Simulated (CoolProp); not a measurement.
Properties of CF3OCH3 (HFE-143m) along the isotherm -5.35 °C.

Values from CoolProp's reference Helmholtz-energy equation of state, Akasaka 2012.

| p (MPa) | phase | cp (kJ/(kg K)) | cv (kJ/(kg K)) | speed of sound (m/s) | fugacity coefficient |
|---|---|---|---|---|---|
| 0.6 | liquid | 1.380 | 0.9436 | 634.7 | 0.3306 |
| 1.2 | liquid | 1.378 | 0.9440 | 639.3 | 0.1691 |
| 1.8 | liquid | 1.375 | 0.9444 | 643.8 | 0.1153 |
| 2.4 | liquid | 1.372 | 0.9448 | 648.2 | 0.08845 |
| 3 | liquid | 1.370 | 0.9452 | 652.5 | 0.07237 |
| 3.6 | liquid | 1.367 | 0.9457 | 656.7 | 0.06169 |
| 4.2 | liquid | 1.365 | 0.9461 | 660.8 | 0.05408 |
| 4.8 | liquid | 1.362 | 0.9466 | 664.9 | 0.04839 |
| 5.4 | liquid | 1.360 | 0.9470 | 668.9 | 0.04399 |
| 6 | liquid | 1.358 | 0.9475 | 672.9 | 0.04049 |
| 6.6 | liquid | 1.356 | 0.9479 | 676.8 | 0.03764 |
| 7.2 | liquid | 1.354 | 0.9484 | 680.6 | 0.03528 |
